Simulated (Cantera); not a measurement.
A perfectly stirred reactor is fed with C2H4 : O2 : N2 = 1 : 6.82 : 25.6 (molar parts), at 3750 Torr; it is adiabatic with a 598 K inlet, and is followed from long to short residence time, starting on the burning branch (τ in s: 0.43, 0.2, 0.096, 0.045, 0.021, 0.01, 0.0047, 0.0022, 0.0011, 0.0005, 0.00024, 0.00011, 5.2e-05).

Model: GRI-Mech 3.0 (53 species, 325 reactions), integrated in Cantera. GRI-Mech 3.0 was tuned for natural gas; its chemistry of ethylene as a main component is partial and can be far from experiment.

### Question
What does this change do: O2 6.82 to 9.2 parts?

### Answer
```json
[
 {"quantity": "blow-out, bracketed by the residence times tried", "before": "burning at 0.110 ms, out at 52.0 µs", "after": "burning at 0.240 ms, out at 0.110 ms"},
 {"quantity": "x(C2H4) at τ = 0.430 s", "before": "1.40e-6", "after": "1.90e-6"},
 {"quantity": "x(O2) at τ = 0.430 s", "before": "0.114", "after": "0.173"},
 {"quantity": "x(NO) at τ = 0.430 s", "before": "1.55e-5", "after": "6.63e-6"},
 {"quantity": "x(OH) at τ = 0.430 s", "before": "0.000235", "after": "0.000174"},
 {"quantity": "x(H2O) at τ = 0.430 s", "before": "0.0597", "after": "0.0558"},
 {"quantity": "x(C2H4) at τ = 4.70 ms", "before": "2.77e-5", "after": "3.55e-5"},
 {"quantity": "x(O2) at τ = 4.70 ms", "before": "0.115", "after": "0.174"},
 {"quantity": "x(NO) at τ = 4.70 ms", "before": "8.51e-6", "after": "4.80e-6"},
 {"quantity": "x(OH) at τ = 4.70 ms", "before": "0.000776", "after": "0.000587"},
 {"quantity": "x(H2O) at τ = 4.70 ms", "before": "0.0593", "after": "0.0554"}
]
```

### Question
What does this change do: 0.22 parts H2 added?

### Answer
| quantity | before | after |
|---|---|---|
| blow-out, bracketed by the residence times tried | burning at 0.110 ms, out at 52.0 µs | burning at 0.110 ms, out at 52.0 µs |
| x(C2H4) at τ = 0.430 s | 1.40e-6 | 1.10e-6 |
| x(O2) at τ = 0.430 s | 0.114 | 0.111 |
| x(NO) at τ = 0.430 s | 1.55e-5 | 2.53e-5 |
| x(OH) at τ = 0.430 s | 0.000235 | 0.000288 |
| x(H2O) at τ = 0.430 s | 0.0597 | 0.0660 |
| x(C2H4) at τ = 4.70 ms | 2.77e-5 | 2.37e-5 |
| x(O2) at τ = 4.70 ms | 0.115 | 0.111 |
| x(NO) at τ = 4.70 ms | 8.51e-6 | 1.04e-5 |
| x(OH) at τ = 4.70 ms | 0.000776 | 0.000902 |
| x(H2O) at τ = 4.70 ms | 0.0593 | 0.0655 |
